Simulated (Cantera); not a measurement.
Input (Python, Cantera):

```python
import numpy as np
import cantera as ct

gas = ct.Solution("gri30.yaml")
gas.TPX = 1725, 670000, {'CO': 1, 'H2': 1.4, 'CH4': 0.031, 'O2': 1.31, 'N2': 4.94, 'H2O': 0.42}
reactor = ct.IdealGasReactor(gas, energy="on", clone=False)
net = ct.ReactorNet([reactor])
net.rtol, net.atol = 1e-08, 1e-16
show = ['CO', 'H2', 'CH4', 'O2', 'CH2O', 'CH3', 'H2O2']
times = np.geomspace(1e-06, 2, 15)

steps = ct.SolutionArray(gas, extra=["t"])
rows = []
print(f"{'t/s':>10s}{'T/K':>9s}{'P/Pa':>11s}" + "".join(f"{s:>11s}" for s in show))
for t in times:
    while net.time < t:
        t_next = net.step()
        steps.append(gas.state, t=t_next)
    rows.append([np.interp(t, steps.t, y) for y in (steps.T, steps.P, *steps(*show).X.T)])
    print(f"{t:10.3e}{rows[-1][0]:9.1f}{rows[-1][1]:11.4g}" + "".join(f"{x:11.3e}" for x in rows[-1][2:]))
rate = np.gradient(steps.T, steps.t)
print("integrator steps:", len(steps.t))
if steps.T.max() > steps.T[0] + 200:
    print(f"time of steepest temperature rise: {steps.t[rate.argmax()]:.4e} s")
gas.TPX = 1725, 670000, {'CO': 1, 'H2': 1.4, 'CH4': 0.031, 'O2': 1.31, 'N2': 4.94, 'H2O': 0.42}
gas.equilibrate("UV")
print(f"equilibrium (UV): T = {gas.T:.1f} K  " + "  ".join(f"{s} {gas[s].X[0]:.3e}" for s in show))
```

It prints:

```
       t/s      T/K       P/Pa         CO         H2        CH4         O2       CH2O        CH3       H2O2
 1.000e-06   1738.0  6.746e+05  1.097e-01  1.466e-01  3.016e-03  1.400e-01  3.995e-05  2.866e-04  4.031e-06
 2.819e-06   2800.5  1.024e+06  6.675e-02  2.667e-02  7.137e-14  4.077e-02  5.370e-09  6.049e-13  1.400e-06
 7.946e-06   3110.9  1.113e+06  5.579e-02  2.001e-02  1.157e-13  3.281e-02  5.022e-09  8.388e-13  2.255e-06
 2.240e-05   3108.2  1.111e+06  5.579e-02  2.009e-02  1.211e-13  3.126e-02  5.066e-09  8.601e-13  2.204e-06
 6.314e-05   3098.2  1.107e+06  5.608e-02  2.038e-02  1.286e-13  2.875e-02  5.144e-09  8.850e-13  2.086e-06
 1.780e-04   3091.8  1.105e+06  5.628e-02  2.057e-02  1.337e-13  2.722e-02  5.198e-09  9.012e-13  2.013e-06
 5.017e-04   3091.3  1.104e+06  5.629e-02  2.058e-02  1.340e-13  2.712e-02  5.201e-09  9.023e-13  2.008e-06
 1.414e-03   3091.3  1.104e+06  5.629e-02  2.058e-02  1.340e-13  2.712e-02  5.201e-09  9.023e-13  2.008e-06
 3.986e-03   3091.3  1.104e+06  5.629e-02  2.058e-02  1.340e-13  2.712e-02  5.201e-09  9.023e-13  2.008e-06
 1.124e-02   3091.3  1.104e+06  5.629e-02  2.058e-02  1.340e-13  2.712e-02  5.201e-09  9.023e-13  2.008e-06
 3.168e-02   3091.3  1.104e+06  5.629e-02  2.058e-02  1.340e-13  2.712e-02  5.201e-09  9.023e-13  2.008e-06
 8.929e-02   3091.3  1.104e+06  5.629e-02  2.058e-02  1.340e-13  2.712e-02  5.201e-09  9.023e-13  2.008e-06
 2.517e-01   3091.3  1.104e+06  5.629e-02  2.058e-02  1.340e-13  2.712e-02  5.201e-09  9.023e-13  2.008e-06
 7.095e-01   3091.3  1.104e+06  5.629e-02  2.058e-02  1.340e-13  2.712e-02  5.201e-09  9.023e-13  2.008e-06
 2.000e+00   3091.3  1.104e+06  5.629e-02  2.058e-02  1.340e-13  2.712e-02  5.201e-09  9.023e-13  2.008e-06
integrator steps: 1267
time of steepest temperature rise: 1.3658e-06 s
equilibrium (UV): T = 3091.3 K  CO 5.629e-02  H2 2.058e-02  CH4 1.715e-13  O2 2.712e-02  CH2O 5.201e-09  CH3 1.155e-12  H2O2 2.008e-06
```

Cantera simulation using GRI-Mech 3.0 (53 species, 325 reactions); the numbers are that mechanism's predictions, not measurements. Above 3000 K some thermodynamic fits are extrapolated.
